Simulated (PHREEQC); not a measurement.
PHREEQC input (ion-association model, phreeqc.dat):

```
SOLUTION 1
  temp 90
  units mol/kgw
  pH 7 charge
  S(6) 0.012
  Cu(2) 0.012
END
```

Output:

```
Initial solution 1.

-----------------------------Solution composition------------------------------

	Elements           Molality       Moles

	Cu(2)             1.200e-02   1.200e-02
	S(6)              1.200e-02   1.200e-02

----------------------------Description of solution----------------------------

                                       pH  =   4.272      Charge balance
                                       pe  =   4.000
    Specific Conductance (µS/cm,  90°C)  = 4622
                        Density (g/cm³)  =   0.96718
                               Volume (L)  =   1.03592
                        Activity of water  =   1.000
                 Ionic strength (mol/kgw)  =   3.107e-02
                       Mass of water (kg)  =   1.000e+00
                 Total alkalinity (eq/kg)  =  -8.577e-15
                       Temperature (°C)  =  90.00
                  Electrical balance (eq)  =  -1.479e-13
 Percent error, 100*(Cat-|An|)/(Cat+|An|)  =  -0.00
                               Iterations  =   8
                                  Total H  = 1.110128e+02
                                  Total O  = 5.555441e+01

----------------------------Distribution of species----------------------------

                                               Log       Log       Log    mole V
   Species          Molality    Activity  Molality  Activity     Gamma  cm³/mol

   H+              6.244e-05   5.352e-05    -4.205    -4.272    -0.067      0.00
   OH-             8.950e-09   7.355e-09    -8.048    -8.133    -0.085     -4.92
   H2O             5.551e+01   9.997e-01     1.744    -0.000     0.000     18.66
Cu(2)         1.200e-02
   Cu+2            7.665e-03   3.812e-03    -2.115    -2.419    -0.303    -28.20
   CuSO4           4.144e-03   4.174e-03    -2.383    -2.379     0.003     17.28
   Cu2(OH)2+2      9.463e-05   4.437e-05    -4.024    -4.353    -0.329     (0)
   CuOH+           8.623e-07   7.120e-07    -6.064    -6.148    -0.083     (0)
   Cu(OH)2         2.759e-08   2.779e-08    -7.559    -7.556     0.003     (0)
   Cu(OH)3-        3.780e-17   3.128e-17   -16.423   -16.505    -0.082     (0)
   Cu(OH)4-2       2.486e-25   1.166e-25   -24.604   -24.933    -0.329     (0)
H(0)          2.367e-20
   H2              1.183e-20   1.192e-20   -19.927   -19.924     0.003     28.57
O(0)          9.720e-36
   O2              4.860e-36   4.895e-36   -35.313   -35.310     0.003     33.54
S(6)          1.200e-02
   SO4-2           7.728e-03   3.710e-03    -2.112    -2.431    -0.319     15.04
   CuSO4           4.144e-03   4.174e-03    -2.383    -2.379     0.003     17.28
   HSO4-           1.278e-04   1.057e-04    -3.894    -3.976    -0.082     41.30

------------------------------Saturation indices-------------------------------

  Phase               SI** log IAP   log K(363 K,   1 atm)

  H2(g)           -16.81    -19.92   -3.12  H2
  H2O(g)           -0.16     -0.00    0.16  H2O
  O2(g)           -32.20    -35.31   -3.11  O2

**For a gas, SI = log10(fugacity). Fugacity = pressure * phi / 1 atm.
  For ideal gases, phi = 1.
```

No solid was allowed to form. Constants without temperature data keep their 25 °C values here. Rows of some solids may be left out of the saturation table. The pe isn't typed and stays at its default of 4, so the indices of metals, sulfur and redox gases mean little. Solids whose constants lack an enthalpy keep their 25 °C log K in the table.
